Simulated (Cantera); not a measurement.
Cantera run, input and output.

```python
import numpy as np
import cantera as ct

gas = ct.Solution("gri30.yaml")
gas.TPX = 625, 86000, {'C2H6': 1, 'O2': 2.92, 'N2': 11}
inlet = ct.Reservoir(gas, clone=True)
gas.equilibrate("HP")  # start burning
reactor = ct.IdealGasConstPressureReactor(gas, energy="on", clone=False)
exhaust = ct.Reservoir(gas, clone=True)
tau = [0.15, 0.051, 0.017, 0.0059, 0.002, 0.00068, 0.00023, 7.8e-05, 2.6e-05, 8.9e-06][0]
for a, b in ((inlet, reactor), (reactor, exhaust)):
    ct.MassFlowController(a, b, mdot=lambda t: reactor.mass / tau)
net = ct.ReactorNet([reactor])
show = ['C2H6', 'O2', 'H', 'C2H4', 'CH2O', 'CH4']

rows = []
print(f"{'tau/s':>10s}{'T/K':>9s}" + "".join(f"{s:>11s}" for s in show))
for tau in [0.15, 0.051, 0.017, 0.0059, 0.002, 0.00068, 0.00023, 7.8e-05, 2.6e-05, 8.9e-06]:
    net.initial_time = 0.0
    net.advance(30 * tau)
    before = gas.X
    net.advance(40 * tau)
    drift = np.max(np.abs(gas.X - before) / (gas.X + 1e-9))
    rows.append([gas.T, *gas[show].X, drift])
    print(f"{tau:10.3e}{gas.T:9.1f}" + "".join(f"{x:11.3e}" for x in gas[show].X))
```

It prints:

```
     tau/s      T/K       C2H6         O2          H       C2H4       CH2O        CH4
 1.500e-01   2374.2  1.057e-07  1.024e-03  2.775e-03  1.584e-07  2.889e-07  7.318e-07
 5.100e-02   2360.0  3.010e-07  1.429e-03  3.371e-03  4.289e-07  6.760e-07  1.387e-06
 1.700e-02   2333.2  8.533e-07  2.251e-03  4.503e-03  1.091e-06  1.456e-06  2.230e-06
 5.900e-03   2293.5  2.280e-06  3.544e-03  6.214e-03  2.457e-06  2.962e-06  3.421e-06
 2.000e-03   2241.7  6.182e-06  5.328e-03  8.509e-03  5.340e-06  6.429e-06  5.943e-06
 6.800e-04   2186.4  1.710e-05  7.500e-03  1.086e-02  1.193e-05  1.534e-05  1.255e-05
 2.300e-04   2131.8  5.133e-05  1.064e-02  1.228e-02  3.116e-05  4.168e-05  3.385e-05
 7.800e-05   2051.0  1.989e-04  1.871e-02  1.091e-02  1.252e-04  1.423e-04  1.436e-04
 2.600e-05    625.0  6.702e-02  1.957e-01 -2.216e-26 -9.346e-16 -2.626e-16 -4.153e-16
 8.900e-06    625.0  6.702e-02  1.957e-01  1.589e-26  3.739e-19  1.051e-19  1.661e-19
```

Model: GRI-Mech 3.0 (53 species, 325 reactions), integrated in Cantera.
